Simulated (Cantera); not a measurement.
An isothermal, constant-pressure homogeneous reactor starts with 0.209 % CH₄, 99.5 % H₂, 0.259 % O₂, equivalence ratio 190, at 2398 K and 10.00 Torr.

Detailed kinetics in Cantera: GRI-Mech 3.0 (53 species, 325 reactions). Radical loss at walls, strong at low pressure, is not modelled.

One state of this run: x CH₄ = <1e-12; x H₂ = 0.867; x O₂ = 9.98e-9; x H₂O₂ = <1e-12; x CH₂CO = <1e-12; x CO = 0.00195; x HO₂ = 1.98e-12. x: mole fraction; the columns are a selection and need not sum to one.

**Question.** Which value of t (s) does it belong to?
A) 1.06
B) 4.00
C) 0.0200
D) 0.00532

**Answer.** B, 4.00
